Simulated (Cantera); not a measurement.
A Cantera script and what it prints.

```python
import numpy as np
import cantera as ct

gas_names = """
    O N2O
""".split()
cond_names = """
    CrN(s) Cr2N(s)
""".split()


# ... load() reads the species with a 1 bar reference pressure and builds the phases ...
species = {s.name: s for s in load("nasa_gas.yaml", gas_names) + load("nasa_condensed.yaml", cond_names)}
# Each term lists the table entries of one substance; the one whose range holds T is used.
reactions = {
    '4 CrN + O(g) = N2O(g) + 2 Cr2N':
        [(-4, ['CrN(s)']), (-1, ['O']), (1, ['N2O']), (2, ['Cr2N(s)'])],
}


def pick(names, T):
    return next(species[n] for n in names if species[n].thermo.min_temp <= T <= species[n].thermo.max_temp)


results = []
for label, terms in reactions.items():
    print(label)
    print("     T/K   dH/kJ  dS/(J/K)   dG/kJ   log10 K")
    for T in [700, 900, 1100, 1300, 1500, 1700]:
        used = [(nu, pick(names, T)) for nu, names in terms]
        dH = sum(nu * s.thermo.h(T) for nu, s in used) / 1e6
        dS = sum(nu * s.thermo.s(T) for nu, s in used) / 1e3
        dG = dH - T * dS / 1e3
        logK = -dG * 1e6 / (ct.gas_constant * T * np.log(10))
        results.append((label, T, dH, dS, dG, logK, [s.name for _, s in used]))
        print(f"{T:8g} {dH:8.1f} {dS:8.1f} {dG:8.1f} {logK:8.2f}")
```

It prints:

```
4 CrN + O(g) = N2O(g) + 2 Cr2N
     T/K   dH/kJ  dS/(J/K)   dG/kJ   log10 K
     700     41.1     17.4     28.9    -2.16
     900     40.0     16.0     25.6    -1.49
    1100     40.6     16.6     22.4    -1.06
    1300     42.8     18.3     18.9    -0.76
    1500     46.3     20.9     15.0    -0.52
    1700     51.2     23.9     10.6    -0.32
```

Cantera with NASA thermochemical tables; ideal gases at 1 bar, condensed phases pure. Condensed species are held in their standard states even where they would react or evaporate.
